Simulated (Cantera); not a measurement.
Input (Python, Cantera):

```python
import numpy as np
import cantera as ct

gas = ct.Solution("gri30.yaml")
gas.TPX = 2150, 11000, {'CH4': 1, 'H2O': 3.6}
reactor = ct.IdealGasConstPressureReactor(gas, energy="off", clone=False)
net = ct.ReactorNet([reactor])
net.rtol, net.atol = 1e-08, 1e-18
show = ['CH4', 'H2O', 'H2', 'CH3', 'CH2O', 'H2O2']
times = np.geomspace(0.0002, 20, 12)

steps = ct.SolutionArray(gas, extra=["t"])
rows = []
print(f"{'t/s':>10s}{'T/K':>9s}{'P/Pa':>11s}" + "".join(f"{s:>11s}" for s in show))
for t in times:
    while net.time < t:
        t_next = net.step()
        steps.append(gas.state, t=t_next)
    rows.append([np.interp(t, steps.t, y) for y in (steps.T, steps.P, *steps(*show).X.T)])
    print(f"{t:10.3e}{rows[-1][0]:9.1f}{rows[-1][1]:11.4g}" + "".join(f"{x:11.3e}" for x in rows[-1][2:]))
rate = np.gradient(steps.T, steps.t)
print("integrator steps:", len(steps.t))
if steps.T.max() > steps.T[0] + 200:
    print(f"time of steepest temperature rise: {steps.t[rate.argmax()]:.4e} s")
gas.TPX = 2150, 11000, {'CH4': 1, 'H2O': 3.6}
gas.equilibrate("TP")
print(f"equilibrium (TP): T = {gas.T:.1f} K  " + "  ".join(f"{s} {gas[s].X[0]:.3e}" for s in show))
```

Result:

```
       t/s      T/K       P/Pa        CH4        H2O         H2        CH3       CH2O       H2O2
 2.000e-04   2150.0    1.1e+04  7.165e-02  6.802e-01  1.731e-01  1.406e-02  3.913e-04  9.394e-10
 5.696e-04   2150.0    1.1e+04  2.089e-02  6.089e-01  2.714e-01  4.916e-03  1.266e-04  9.339e-10
 1.622e-03   2150.0    1.1e+04  8.105e-03  5.330e-01  3.407e-01  2.119e-03  4.920e-05  8.164e-10
 4.620e-03   2150.0    1.1e+04  4.839e-03  4.393e-01  4.157e-01  1.187e-03  1.943e-05  5.041e-10
 1.316e-02   2150.0    1.1e+04  9.250e-04  3.785e-01  4.648e-01  2.241e-04  2.851e-06  3.740e-10
 3.748e-02   2150.0    1.1e+04  7.889e-08  3.714e-01  4.697e-01  2.352e-08  3.125e-09  5.271e-10
 1.067e-01   2150.0    1.1e+04  7.490e-12  3.709e-01  4.687e-01  2.665e-12  2.719e-09  7.091e-10
 3.040e-01   2150.0    1.1e+04  7.366e-12  3.709e-01  4.687e-01  2.649e-12  2.713e-09  7.225e-10
 8.658e-01   2150.0    1.1e+04  7.366e-12  3.709e-01  4.687e-01  2.649e-12  2.713e-09  7.225e-10
 2.466e+00   2150.0    1.1e+04  7.366e-12  3.709e-01  4.687e-01  2.649e-12  2.713e-09  7.225e-10
 7.022e+00   2150.0    1.1e+04  7.366e-12  3.709e-01  4.687e-01  2.649e-12  2.713e-09  7.225e-10
 2.000e+01   2150.0    1.1e+04  7.366e-12  3.709e-01  4.687e-01  2.649e-12  2.713e-09  7.225e-10
integrator steps: 1500
equilibrium (TP): T = 2150.0 K  CH4 8.536e-12  H2O 3.709e-01  H2 4.687e-01  CH3 3.070e-12  CH2O 2.713e-09  H2O2 7.225e-10
```

Cantera simulation using GRI-Mech 3.0 (53 species, 325 reactions); the numbers are that mechanism's predictions, not measurements.
